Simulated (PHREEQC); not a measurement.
PHREEQC input (ion-association model, phreeqc.dat):

```
SOLUTION 1
  temp 70
  units mol/kgw
  pH 7 charge
  Br 0.013
  Cl 0.26
  K 0.26
END
```

Output (species under 1e-12 mol/kgw left out):

```
Initial solution 1.

-----------------------------Solution composition------------------------------

	Elements           Molality       Moles

	Br                1.300e-02   1.300e-02
	Cl                2.600e-01   2.600e-01
	K                 2.600e-01   2.600e-01

----------------------------Description of solution----------------------------

                                       pH  =   1.999      Charge balance
                                       pe  =   4.000
    Specific Conductance (µS/cm,  70°C)  = 73350
                        Density (g/cm³)  =   0.99018
                               Volume (L)  =   1.03056
                        Activity of water  =   0.991
                 Ionic strength (mol/kgw)  =   2.730e-01
                       Mass of water (kg)  =   1.000e+00
                 Total alkalinity (eq/kg)  =  -1.300e-02
                       Temperature (°C)  =  70.00
                  Electrical balance (eq)  =   5.694e-11
 Percent error, 100*(Cat-|An|)/(Cat+|An|)  =   0.00
                               Iterations  =   9
                                  Total H  = 1.110254e+02
                                  Total O  = 5.550622e+01

----------------------------Distribution of species----------------------------

                                               Log       Log       Log    mole V
   Species          Molality    Activity  Molality  Activity     Gamma  cm³/mol

   H+              1.300e-02   1.002e-02    -1.886    -1.999    -0.113      0.00
   OH-             2.420e-11   1.597e-11   -10.616   -10.797    -0.181     -3.23
   H2O             5.551e+01   9.907e-01     1.744    -0.004     0.000     18.43
Br            1.300e-02
   Br-             1.300e-02   8.375e-03    -1.886    -2.077    -0.191     25.59
Cl            2.600e-01
   Cl-             2.600e-01   1.744e-01    -0.585    -0.758    -0.173     18.43
K             2.600e-01
   K+              2.600e-01   1.732e-01    -0.585    -0.761    -0.176     10.33

------------------------------Saturation indices-------------------------------

  Phase               SI** log IAP   log K(343 K,   1 atm)

  H2(g)           -12.18    -15.32   -3.14  H2
  H2O(g)           -0.52     -0.00    0.51  H2O
  O2(g)           -46.05    -49.14   -3.09  O2
  Sylvite          -2.62     -1.52    1.10  KCl

**For a gas, SI = log10(fugacity). Fugacity = pressure * phi / 1 atm.
  For ideal gases, phi = 1.
```

Precipitation was switched off in this run. Away from 25 °C the constants follow the database's enthalpies or fits; those with neither stay at their 25 °C values. Rows of some solids may be left out of the saturation table. The pe isn't typed and stays at its default of 4, so the indices of metals, sulfur and redox gases mean little. Solids whose constants lack an enthalpy keep their 25 °C log K in the table.
